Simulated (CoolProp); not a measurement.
Computed with CoolProp (reference Helmholtz-energy equation of state, Akasaka 2012).

Task: Give the vapour pressure (bar), liquid density (kg/m³), vapour density (kg/m³) of saturated CF3OCH3 (HFE-143m) at 19.65 °C.

Result: 
```
T (°C)  p (bar)  liquid density (kg/m³)  vapour density (kg/m³)
------  -------  ----------------------  ----------------------
19.65      4.90                    1110                    23.4
```
